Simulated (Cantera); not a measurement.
A Cantera script and its output.

```python
import numpy as np
import cantera as ct

gas = ct.Solution("gri30.yaml")
gas.TPX = 900, 1000000, {'C2H4': 0.018, 'O2': 0.055, 'N2': 1}
reactor = ct.IdealGasConstPressureReactor(gas, energy="off", clone=False)
net = ct.ReactorNet([reactor])
net.rtol, net.atol = 1e-08, 1e-18
show = ['C2H4', 'O2', 'NO', 'NO2', 'C2H']
times = np.geomspace(2e-05, 30, 14)

steps = ct.SolutionArray(gas, extra=["t"])
rows = []
print(f"{'t/s':>10s}{'T/K':>9s}{'P/Pa':>11s}" + "".join(f"{s:>11s}" for s in show))
for t in times:
    while net.time < t:
        t_next = net.step()
        steps.append(gas.state, t=t_next)
    rows.append([np.interp(t, steps.t, y) for y in (steps.T, steps.P, *steps(*show).X.T)])
    print(f"{t:10.3e}{rows[-1][0]:9.1f}{rows[-1][1]:11.4g}" + "".join(f"{x:11.3e}" for x in rows[-1][2:]))
rate = np.gradient(steps.T, steps.t)
print("integrator steps:", len(steps.t))
if steps.T.max() > steps.T[0] + 200:
    print(f"time of steepest temperature rise: {steps.t[rate.argmax()]:.4e} s")
gas.TPX = 900, 1000000, {'C2H4': 0.018, 'O2': 0.055, 'N2': 1}
gas.equilibrate("TP")
print(f"equilibrium (TP): T = {gas.T:.1f} K  " + "  ".join(f"{s} {gas[s].X[0]:.3e}" for s in show))
```

Result:

```
       t/s      T/K       P/Pa       C2H4         O2         NO        NO2        C2H
 2.000e-05    900.0      1e+06  1.678e-02  5.126e-02  1.167e-33  7.434e-43  2.789e-35
 5.972e-05    900.0      1e+06  1.678e-02  5.126e-02  4.228e-33  7.439e-42  8.835e-35
 1.783e-04    900.0      1e+06  1.678e-02  5.126e-02  1.495e-32  6.762e-41  2.762e-34
 5.325e-04    900.0      1e+06  1.678e-02  5.126e-02  5.640e-32  6.275e-40  1.182e-33
 1.590e-03    900.0      1e+06  1.678e-02  5.126e-02  2.463e-31  7.212e-39  5.667e-33
 4.747e-03    900.0      1e+06  1.678e-02  5.126e-02  1.112e-30  9.640e-38  2.377e-32
 1.418e-02    900.0      1e+06  1.678e-02  5.126e-02  4.152e-30  1.219e-36  7.643e-32
 4.233e-02    900.0      1e+06  1.678e-02  5.126e-02  1.367e-29  1.485e-35  2.410e-31
 1.264e-01    900.0      1e+06  1.678e-02  5.126e-02  4.536e-29  2.029e-34  8.448e-31
 3.774e-01    900.0      1e+06  1.678e-02  5.126e-02  1.772e-28  4.746e-33  4.064e-30
 1.127e+00    900.0      1e+06  1.678e-02  5.126e-02  1.252e-27  3.688e-31  4.830e-29
 3.365e+00    900.0      1e+06  1.678e-02  5.126e-02  1.371e-25  3.450e-27  2.320e-26
 1.005e+01    900.0      1e+06  2.676e-06  4.376e-03  1.366e-13  5.014e-12  7.954e-17
 3.000e+01    900.0      1e+06  2.342e-08  2.484e-03  2.174e-13  9.563e-12  5.980e-19
integrator steps: 2050
equilibrium (TP): T = 900.0 K  C2H4 6.585e-73  O2 9.316e-04  NO 6.718e-07  NO2 1.647e-08  C2H 1.167e-75
```

Model: GRI-Mech 3.0 (53 species, 325 reactions), integrated in Cantera. GRI-Mech 3.0 was tuned for natural gas; its chemistry of ethylene as a main component is partial and can be far from experiment. Below about 1000 K GRI-Mech 3.0 lacks low-temperature oxidation paths. The temperature is held fixed by assumption; the heat of reaction is taken as removed at once.
